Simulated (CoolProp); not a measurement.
The fluid at 298.15 K and 1.24 MPa flows at 0.06 m/s in a round tube of 2 mm bore and 1.5 µm roughness, fully developed (64/Re and Nu = 3.66 if laminar; Colebrook and Gnielinski if turbulent). The same conditions are run with several fluids, on thermodynamics alone (safety and materials aside).

Values from CoolProp's reference Helmholtz-energy equation of state of each fluid (c-C4F8 (RC318): Platzer 1990; n-hexane: Thol 2019; m-xylene: Zhou 2012; R1234yf: Lemmon 2022; n-butane: Bücker 2006). The equations of Platzer and Polt are older, rougher fits.

Problem. Rank c-C4F8 (RC318), n-hexane, m-xylene, R1234yf, n-butane by Reynolds number, highest first.

Solution. R1234yf (892), c-C4F8 (RC318) (486), n-butane (429), n-hexane (261), m-xylene (176)

| fluid | Darcy friction factor | pressure drop (Pa/m) | heat-transfer coefficient (W/(m² K)) | mass flow (kg/h) |
|---|---|---|---|---|
| c-C4F8 (RC318) | 0.132 | 178 | 120 | 1.02 |
| n-hexane | 0.245 | 145 | 221 | 0.445 |
| m-xylene | 0.364 | 282 | 238 | 0.584 |
| R1234yf | 0.0717 | 70.7 | 117 | 0.744 |
| n-butane | 0.149 | 77.1 | 193 | 0.390 |

Transport values come from each fluid's own correlations; those of c-C4F8 (RC318), R1234yf are estimates that may be off by 10 % or more.
